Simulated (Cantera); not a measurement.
A Cantera script and its output.

```python
import numpy as np
import cantera as ct

gas = ct.Solution("gri30.yaml")
gas.TPX = 750, 500000, {'C2H6': 1, 'O2': 8.14, 'N2': 30.6}
inlet = ct.Reservoir(gas, clone=True)
gas.equilibrate("HP")  # start burning
reactor = ct.IdealGasConstPressureReactor(gas, energy="on", clone=False)
exhaust = ct.Reservoir(gas, clone=True)
tau = [0.22, 0.1, 0.047, 0.022, 0.01, 0.0046, 0.0021, 0.00098, 0.00045, 0.00021, 9.7e-05, 4.5e-05, 2.1e-05][0]
for a, b in ((inlet, reactor), (reactor, exhaust)):
    ct.MassFlowController(a, b, mdot=lambda t: reactor.mass / tau)
net = ct.ReactorNet([reactor])
show = ['C2H6', 'O2', 'C2H', 'N2O', 'CH3', 'H2O2']

rows = []
print(f"{'tau/s':>10s}{'T/K':>9s}" + "".join(f"{s:>11s}" for s in show))
for tau in [0.22, 0.1, 0.047, 0.022, 0.01, 0.0046, 0.0021, 0.00098, 0.00045, 0.00021, 9.7e-05, 4.5e-05, 2.1e-05]:
    net.initial_time = 0.0
    net.advance(30 * tau)
    before = gas.X
    net.advance(40 * tau)
    drift = np.max(np.abs(gas.X - before) / (gas.X + 1e-9))
    rows.append([gas.T, *gas[show].X, drift])
    print(f"{tau:10.3e}{gas.T:9.1f}" + "".join(f"{x:11.3e}" for x in gas[show].X))
```

It prints:

```
     tau/s      T/K       C2H6         O2        C2H        N2O        CH3       H2O2
 2.200e-01   1736.9  4.044e-07  1.152e-01  1.583e-10  5.503e-07  1.268e-07  5.937e-08
 1.000e-01   1736.1  7.578e-07  1.153e-01  3.027e-10  7.607e-07  2.177e-07  7.687e-08
 4.700e-02   1735.0  1.335e-06  1.153e-01  5.376e-10  1.079e-06  3.560e-07  1.032e-07
 2.200e-02   1733.2  2.304e-06  1.153e-01  9.148e-10  1.532e-06  5.867e-07  1.420e-07
 1.000e-02   1730.2  3.993e-06  1.154e-01  1.512e-09  2.105e-06  1.014e-06  1.992e-07
 4.600e-03   1725.5  6.807e-06  1.155e-01  2.350e-09  2.644e-06  1.804e-06  2.769e-07
 2.100e-03   1717.9  1.169e-05  1.158e-01  3.449e-09  2.965e-06  3.348e-06  3.829e-07
 9.800e-04   1705.8  2.009e-05  1.163e-01  4.672e-09  2.940e-06  6.295e-06  5.218e-07
 4.500e-04   1684.9  3.657e-05  1.174e-01  5.861e-09  2.584e-06  1.242e-05  7.194e-07
 2.100e-04   1647.4  7.416e-05  1.196e-01  6.654e-09  1.955e-06  2.613e-05  1.032e-06
 9.700e-05    750.0  2.516e-02  2.048e-01 -2.866e-41 -7.032e-21  2.169e-15 -4.486e-18
 4.500e-05    750.0  2.516e-02  2.048e-01 -1.201e-42 -4.323e-24  1.065e-15 -3.372e-21
 2.100e-05    750.0  2.516e-02  2.048e-01 -1.523e-45  4.398e-25  5.112e-16 -6.039e-24
```

Detailed kinetics in Cantera: GRI-Mech 3.0 (53 species, 325 reactions).
